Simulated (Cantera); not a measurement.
Thermodynamics of sublimation and decomposition of ceramics, feed SiO2 + C + H2

Input: 1 mol SiO2, 0.024 mol C, a varied amount of H2, held at 100000 Pa.

These are equilibrium values from Cantera (NASA tables, ideal gas, pure condensed phases), not measurements of a reactor. Candidate condensed phases: C, C6H6, C7H8, C8H18, H2O, Si, SiC, SiO2; 123 gas species. Mutual solubility and eutectic melting of coexisting phases are not modelled. The tables hold silica as quartz up to 1696 K and as liquid above; real silica turns to tridymite and cristobalite and melts near 1996 K. Rates play no part.

Stable condensed phases:

```
T in K \ n(H2) in mol
          0.4  0.5 0.61 0.75 0.93  1.1  1.4  1.7
   2098     A    A    A    A    A    A    A    A
   2073     A    A    A    A    A    A    A    A
   2048     A    A    A    A    A    A    A    A
   2023     A    A    A    A    A    A    A    A
   1998     A    A    A    A    A    A    A    A
   1973     A    A    A    A    A    A    A    A
   1948     A    A    A    A    A    A    A    A
   1923     A    A    A    A    A    A    A    A
   1898     A    A    A    A    A    A    A    A
   1873     A    A    A    A    A    A    A    A
   1848     B    A    A    A    A    A    A    A
   1823     B    B    B    A    A    A    A    A
   1798     B    B    B    B    B    A    A    A
   1773     B    B    B    B    B    B    A    A
```

A: SiO2; B: SiC + SiO2.
